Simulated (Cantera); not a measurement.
Feed: 1 mol acetone, 0.056 mol CO₂, held at 2550 K and 1 atm.

Equilibrium computed with Cantera from the NASA thermochemical tables; the gas is ideal and each condensed phase is pure. Candidate condensed phases: C, C₆H₆, C₇H₈, C₈H₁₈, H₂O; 110 gas species. The feed counts by its element totals alone. Rates play no part.

Base state: H₂ 0.698, CO 0.267, H 0.0259, C₂H₂ (acetylene) 0.00928, CH₄ 6.84e-5, C₄H₂ 5.10e-5, CH₃ 4.51e-5, C₂H 2.74e-5 (mole fractions); condensed: C(graphite).

What changes in the equilibrium state with this change: temperature from 2550 K to 2450 K?


```csv
species,before,after
H₂,0.698,0.709
CO,0.267,0.268
H,0.0259,0.0168
C₂H₂ (acetylene),0.00928,0.00618
C₂H,2.74e-5,9.44e-6
C₄H₂,5.10e-5,2.22e-5
"C(graphite), mol",1.86,1.89
```
